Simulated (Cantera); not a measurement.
What does this Cantera script print?

```python
import numpy as np
import cantera as ct

gas = ct.Solution("gri30.yaml")
gas.TPX = 425, 1300000, {'C2H6': 1, 'O2': 3.76, 'N2': 14.2}
inlet = ct.Reservoir(gas, clone=True)
gas.equilibrate("HP")  # start burning
reactor = ct.IdealGasConstPressureReactor(gas, energy="on", clone=False)
exhaust = ct.Reservoir(gas, clone=True)
tau = [0.13, 0.039, 0.011, 0.0033, 0.00096, 0.00028, 8.1e-05, 2.3e-05, 6.8e-06][0]
for a, b in ((inlet, reactor), (reactor, exhaust)):
    ct.MassFlowController(a, b, mdot=lambda t: reactor.mass / tau)
net = ct.ReactorNet([reactor])
show = ['C2H6', 'O2', 'OH', 'CH4', 'NO']

rows = []
print(f"{'tau/s':>10s}{'T/K':>9s}" + "".join(f"{s:>11s}" for s in show))
for tau in [0.13, 0.039, 0.011, 0.0033, 0.00096, 0.00028, 8.1e-05, 2.3e-05, 6.8e-06]:
    net.initial_time = 0.0
    net.advance(30 * tau)
    before = gas.X
    net.advance(40 * tau)
    drift = np.max(np.abs(gas.X - before) / (gas.X + 1e-9))
    rows.append([gas.T, *gas[show].X, drift])
    print(f"{tau:10.3e}{gas.T:9.1f}" + "".join(f"{x:11.3e}" for x in gas[show].X))
```

Output:

```
     tau/s      T/K       C2H6         O2         OH        CH4         NO
 1.300e-01   2314.1  2.366e-08  1.307e-02  2.520e-03  6.515e-08  3.098e-03
 3.900e-02   2314.9  7.766e-08  1.353e-02  2.579e-03  2.057e-07  2.252e-03
 1.100e-02   2313.5  2.692e-07  1.418e-02  2.701e-03  6.462e-07  1.289e-03
 3.300e-03   2305.4  8.690e-07  1.499e-02  2.947e-03  1.673e-06  6.981e-04
 9.600e-04   2283.7  2.811e-06  1.640e-02  3.456e-03  3.565e-06  4.011e-04
 2.800e-04   2242.2  8.718e-06  1.885e-02  4.226e-03  6.923e-06  2.488e-04
 8.100e-05   2175.0  2.703e-05  2.291e-02  4.973e-03  1.723e-05  1.528e-04
 2.300e-05   2061.6  1.011e-04  3.087e-02  4.789e-03  7.860e-05  7.526e-05
 6.800e-06    425.0  5.274e-02  1.983e-01 -1.184e-28  9.837e-17  4.527e-19
```

Cantera simulation using GRI-Mech 3.0 (53 species, 325 reactions); the numbers are that mechanism's predictions, not measurements. The pressure lies above the range GRI-Mech 3.0 was tuned for (to about 10 atm).
